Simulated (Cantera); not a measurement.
Feed: 1 mol CO, 0.05 mol NH₃, 0.39 mol H₂, at 17300 Torr.

Cantera equilibrium calculation (NASA polynomials, part measured and part estimated; ideal gas, pure solids and liquids). Candidate condensed phases: C, C₆H₆, C₇H₈, C₈H₁₈, H₂O; 136 gas species. The numbers say what is thermodynamically allowed, not how fast it happens. All values below are at 2323 K.

Base state: CO 0.670, H₂ 0.310, N₂ 0.0164, H 0.00126, H₂O 0.000792, HCN 0.000739, CO₂ 0.000301, CH₄ 0.000107 (mole fractions); condensed: gas only.

Problem. What changes in the equilibrium state with this change: CO replaced by C₂H₆?

Solution. 
```
species             before     after
----------------  --------  --------
H₂                   0.310     0.979
N₂                  0.0164   0.00542
C₂H₂ (acetylene)   8.36e-5   0.00474
CO                   0.670         0
H₂O               0.000792         0
CO₂               0.000301         0
C₂H₄               8.52e-7  0.000153
CH₄               0.000107   0.00452
CH₃                8.15e-6  0.000194
C(graphite), mol         0      1.94
```
